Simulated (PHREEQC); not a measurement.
Part of a PHREEQC output (ion-association model, wateq4f.dat) (species under 1e-09 mol/kgw left out):

```
Initial solution 1.

-----------------------------Solution composition------------------------------

	Elements           Molality       Moles

	B                 4.800e-03   4.800e-03
	Cl                1.311e-02   1.311e-02
	Cu(2)             6.400e-03   6.400e-03

----------------------------Description of solution----------------------------

                                       pH  =   3.559      Charge balance
                                       pe  =   4.000
                        Activity of water  =   1.000
                 Ionic strength (mol/kgw)  =   1.925e-02
                       Mass of water (kg)  =   1.000e+00
                 Total alkalinity (eq/kg)  =  -3.100e-04
                       Temperature (°C)  =  25.00
                  Electrical balance (eq)  =   1.018e-12
 Percent error, 100*(Cat-|An|)/(Cat+|An|)  =   0.00
                               Iterations  =  10
                                  Total H  = 1.110271e+02
                                  Total O  = 5.552062e+01

----------------------------Distribution of species----------------------------

                                               Log       Log       Log    mole V
   Species          Molality    Activity  Molality  Activity     Gamma  cm³/mol

   H+              3.102e-04   2.764e-04    -3.508    -3.559    -0.050      0.00
   H2O             5.551e+01   9.996e-01     1.744    -0.000     0.000     18.07
B             4.800e-03
   H3BO3           4.800e-03   4.821e-03    -2.319    -2.317     0.002     (0)
   H2BO3-          1.162e-08   1.004e-08    -7.935    -7.998    -0.064     (0)
Cl            1.311e-02
   Cl-             1.298e-02   1.128e-02    -1.887    -1.948    -0.061     (0)
   CuCl+           1.310e-04   1.141e-04    -3.883    -3.943    -0.060     (0)
   CuCl2           6.885e-07   6.915e-07    -6.162    -6.160     0.002     (0)
Cu(2)         6.400e-03
   Cu+2            6.268e-03   3.757e-03    -2.203    -2.425    -0.222     (0)
   CuCl+           1.310e-04   1.141e-04    -3.883    -3.943    -0.060     (0)
   CuCl2           6.885e-07   6.915e-07    -6.162    -6.160     0.002     (0)
   CuOH+           1.560e-07   1.359e-07    -6.807    -6.867    -0.060     (0)
   Cu2(OH)2+2      1.394e-08   8.082e-09    -7.856    -8.092    -0.237     (0)
   Cu(OH)2         1.023e-09   1.027e-09    -8.990    -8.988     0.002     (0)

------------------------------Saturation indices-------------------------------

  Phase               SI** log IAP   log K(298 K,   1 atm)

  Atacamite        -3.46      3.88    7.34  Cu2(OH)3Cl
  Cu(OH)2          -3.95      4.69    8.64  Cu(OH)2
  H2(g)           -15.12    -18.27   -3.15  H2
  H2O(g)           -1.51     -0.00    1.51  H2O
  Melanothallite  -10.05     -6.32    3.73  CuCl2
  O2(g)           -52.95    -55.85   -2.89  O2
  Tenorite         -2.93      4.69    7.62  CuO

**For a gas, SI = log10(fugacity). Fugacity = pressure * phi / 1 atm.
  For ideal gases, phi = 1.
```

**Question.** What share of the Cu does its main species hold, and what mean charge does dissolved Cu carry?

**Answer.** Cu+2 holds 98 % of the Cu; over all its species the charge per Cu is 1.98.

This is a speciation only: nothing precipitates in the calculation. Rows of some solids may be left out of the saturation table. The pe isn't typed and stays at its default of 4, so the indices of metals, sulfur and redox gases mean little.
